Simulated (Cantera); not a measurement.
An isothermal, constant-pressure homogeneous reactor starts with 1.67 % C2H4, 0.206 % O2, 98.1 % N2, at 1225 K and 1.00 bar.

Model: GRI-Mech 3.0 (53 species, 325 reactions), integrated in Cantera. GRI-Mech 3.0 was tuned for natural gas; its chemistry of ethylene as a main component is partial and can be far from experiment. GRI-Mech 3.0 stops at C3 and has no aromatics, soot or wall deposition, so with more carbon than oxygen in the feed, carbon stays in small species such as C2H2 where larger ones or solid carbon would form.

x: mole fraction; the columns are a selection and need not sum to one.

| t (s) | x C2H4 | x O2 | x H2O2 | x CH2CO | x CH2O | x CO |
|---|---|---|---|---|---|---|
| 0.000400 | 0.0167 | 0.00206 | <1e-12 | 8.73e-9 | 4.12e-9 | 8.75e-9 |
| 0.00114 | 0.0161 | 0.00183 | ? | 0.000133 | 6.84e-5 | 0.000182 |
| 0.00324 | 0.0136 | 0.000794 | ? | 0.000421 | 0.000105 | 0.00155 |
| 0.00924 | 0.0118 | 0.000301 | ? | 0.000354 | 4.29e-5 | 0.00247 |
| 0.0263 | 0.0102 | 9.95e-5 | 6.89e-10 | 0.000218 | 1.22e-5 | 0.00296 |
| 0.0750 | 0.00843 | 2.79e-5 | 1.65e-10 | 9.41e-5 | 2.68e-6 | 0.00321 |
| 0.213 | 0.00655 | 6.62e-6 | 3.05e-11 | 2.53e-5 | 4.94e-7 | 0.00331 |
| 0.608 | 0.00469 | 1.18e-6 | 3.79e-12 | 3.34e-6 | 6.92e-8 | 0.00334 |
| 1.73 | 0.00287 | 8.41e-8 | <1e-12 | 1.51e-7 | 3.93e-9 | 0.00334 |
| 4.93 | 0.00168 | 5.44e-10 | <1e-12 | 5.31e-8 | 8.86e-11 | 0.00334 |
| 14.0 | 0.00145 | <1e-12 | <1e-12 | 5.23e-8 | 6.62e-11 | 0.00333 |
| 40.0 | 0.00143 | <1e-12 | <1e-12 | 5.13e-8 | 6.82e-11 | 0.00334 |

Problem. What belongs in the gaps?

Solution. 
- 0.00114, x H2O2: 8.87e-8
- 0.00324, x H2O2: 2.50e-8
- 0.00924, x H2O2: 3.38e-9
